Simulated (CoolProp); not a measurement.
The fluid at 522.17 K and 0.306 MPa is throttled through a valve to 0.0327 MPa with no heat exchange. The same conditions are run with several fluids, on thermodynamics alone (safety and materials aside).

The numbers come from the reference Helmholtz-energy equation of state of each fluid (ethanol: Schroeder 2014; methane: Setzmann 1991; cyclohexane: Zhou 2014; hexamethyldisiloxane (MM): Thol 2016; 1-butene: Lemmon 2005) in CoolProp.

Q: Rank ethanol, methane, cyclohexane, hexamethyldisiloxane (MM), 1-butene by temperature change (K), highest first.

A: methane (-0.3), 1-butene (-1.3), cyclohexane (-2.0), hexamethyldisiloxane (MM) (-2.4), ethanol (-2.6)

```csv
fluid,final density (kg/m³)
ethanol,0.349
methane,0.121
cyclohexane,0.638
hexamethyldisiloxane (MM),1.24
1-butene,0.424
```
